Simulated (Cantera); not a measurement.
Feed: 1 mol Cu, 0.86 mol NH3, a varied amount of CO, at 1127 °C and 6380 Torr.

Method: chemical equilibrium by Gibbs-energy minimisation in Cantera with the NASA 1993 tables (ideal gas, pure condensed phases). Candidate condensed phases: C, C6H6, C7H8, C8H18, Cu, CuO, Cu(OH)2, Cu2O, H2O; 139 gas species. Equilibrium is a limit: real reactors are often held back by kinetics, nucleation or transport.

Question: Which condensed phases are stable at each of these points (n(CO) (mol)): 0.48, 0.93, 1.8, 3.5, 6.7, 13, 25, 48?

Answer: 
```
n(CO) (mol)     condensed phases  Cu condensed (%)
-----------  -------------------  ----------------
0.48                       Cu(l)             100.0
0.93                       Cu(l)             100.0
1.8          C(graphite) + Cu(l)             100.0
3.5          C(graphite) + Cu(l)             100.0
6.7          C(graphite) + Cu(l)             100.0
13           C(graphite) + Cu(l)             100.0
25           C(graphite) + Cu(l)             100.0
48           C(graphite) + Cu(l)             100.0
```

From 0.48 mol CO to 0.93 mol CO the condensed part is Cu(l). From 1.8 mol CO to 48 mol CO the condensed part is C(graphite) + Cu(l).
